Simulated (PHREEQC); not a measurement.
H3BO3 is added in steps, without added water, to 1 kg of water holding 1.1 mmol/kgw HF, 71 mmol/kgw H2SiF6, 0.069 mmol/kgw H3AsO4 and 35 mmol/kgw HNO3, at 20 °C. O2 is buffered at 0.21 atm. No CO2 enters from the air. Only these solids could form: Chalcedony.

Base run: PHREEQC, ion-association model, wateq4f.dat. Each further column changes one thing. The table gives SiF6-2 (mol/kgw).

```tsv
H3BO3 added (mol)	base	HF from 0.0011 to 0.0055 mol/kgw	H2SiF6 from 0.071 to 0.142 mol/kgw	temperature from 20 to 45 °C	no solid may form
0	0.0690	0.0697	0.139	0.0669	0.0696
0.064	0.0308	0.0315	0.0986	0.0272	0.0518
0.128	0.00554	0.00578	0.0592	0.00223	0.0418
0.16	0.00231	0.00240	0.0409	0.000768	0.0381
0.224	0.000793	0.000814	0.0124	0.000249	0.0320
0.288	0.000417	0.000426	0.00325	0.000130	0.0273
0.352	0.000264	0.000269	0.00141	8.22e-5	0.0235
0.416	0.000185	0.000189	0.000807	5.77e-5	0.0205
0.48	0.000139	0.000141	0.000535	4.32e-5	0.0181
0.512	0.000122	0.000124	0.000451	3.81e-5	0.0170
0.576	9.76e-5	9.92e-5	0.000335	3.03e-5	0.0151
0.64	8.01e-5	8.14e-5	0.000262	2.49e-5	0.0135
```

SiF6-2 is the database's only silicon fluoride. Real BF4- forms and hydrolyses slowly; the run takes it at equilibrium. At this temperature some constants are extrapolated from 25 °C, and those without enthalpy data are left unchanged. In at least one series the solution becomes supersaturated in solids that the run did not let form, among them Chalcedony.
